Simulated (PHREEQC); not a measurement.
Part of a PHREEQC output (ion-association model, phreeqc.dat) (species under 1e-09 mol/kgw left out):

```
Initial solution 1.

-----------------------------Solution composition------------------------------

	Elements           Molality       Moles

	S(6)              1.960e-02   1.960e-02
	Zn                1.800e-02   1.800e-02

----------------------------Description of solution----------------------------

                                       pH  =   2.825      Charge balance
                                       pe  =   4.000
    Specific Conductance (µS/cm,  47°C)  = 4275
                        Density (g/cm³)  =   0.99231
                               Volume (L)  =   1.01084
                        Activity of water  =   0.999
                 Ionic strength (mol/kgw)  =   4.539e-02
                       Mass of water (kg)  =   1.000e+00
                 Total alkalinity (eq/kg)  =  -3.200e-03
                       Temperature (°C)  =  47.00
                  Electrical balance (eq)  =   1.608e-11
 Percent error, 100*(Cat-|An|)/(Cat+|An|)  =   0.00
                               Iterations  =   8
                                  Total H  = 1.110156e+02
                                  Total O  = 5.558462e+01

----------------------------Distribution of species----------------------------

                                               Log       Log       Log    mole V
   Species          Molality    Activity  Molality  Activity     Gamma  cm³/mol

   H+              1.754e-03   1.496e-03    -2.756    -2.825    -0.069      0.00
   H2O             5.551e+01   9.995e-01     1.744    -0.000     0.000     18.21
S(6)          1.960e-02
   SO4-2           1.052e-02   4.852e-03    -1.978    -2.314    -0.336     16.86
   ZnSO4           6.632e-03   6.702e-03    -2.178    -2.174     0.005     19.04
   HSO4-           1.446e-03   1.186e-03    -2.840    -2.926    -0.086     41.41
   Zn(SO4)2-2      4.988e-04   2.257e-04    -3.302    -3.646    -0.344      1.88
Zn            1.800e-02
   Zn+2            1.087e-02   5.032e-03    -1.964    -2.298    -0.334    -26.12
   ZnSO4           6.632e-03   6.702e-03    -2.178    -2.174     0.005     19.04
   Zn(SO4)2-2      4.988e-04   2.257e-04    -3.302    -3.646    -0.344      1.88
   ZnOH+           2.126e-08   1.744e-08    -7.672    -7.759    -0.086     (0)

------------------------------Saturation indices-------------------------------

  Phase               SI** log IAP   log K(320 K,   1 atm)

  H2(g)           -13.75    -16.89   -3.13  H2
  H2O(g)           -0.98     -0.00    0.98  H2O
  O2(g)           -48.97    -51.99   -3.02  O2
  Zn(OH)2(e)       -8.15      3.35   11.50  Zn(OH)2

**For a gas, SI = log10(fugacity). Fugacity = pressure * phi / 1 atm.
  For ideal gases, phi = 1.
```

**Question.** What share of the S does its main species hold, and what mean charge does dissolved S carry?

**Answer.** SO4-2 holds 54 % of the S; over all its species the charge per S is -1.20.

Precipitation was switched off in this run. Species that the database lacks are ignored. Away from 25 °C the constants follow the database's enthalpies or fits; those with neither stay at their 25 °C values. Rows of some solids may be left out of the saturation table. The pe isn't typed and stays at its default of 4, so the indices of metals, sulfur and redox gases mean little. The printed conductance leaves out ions that have no diffusion coefficient in the database. Solids whose constants lack an enthalpy keep their 25 °C log K in the table.
